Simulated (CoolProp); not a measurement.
Model: reference Helmholtz-energy equation of state, Akasaka 2012, in CoolProp.

### Question
Give the vapour pressure (MPa), liquid density (kg/m³), vapour density (kg/m³), enthalpy of vaporisation (kJ/kg) of saturated CF3OCH3 (HFE-143m) at 306.3, 314.5, 318.6 K.

### Answer
```csv
T (K),p (MPa),liquid density (kg/m³),vapour density (kg/m³),enthalpy of vaporisation (kJ/kg)
306.3,0.724,1060,34.7,170
314.5,0.902,1030,43.7,162
318.6,1.00,1020,48.9,158
```
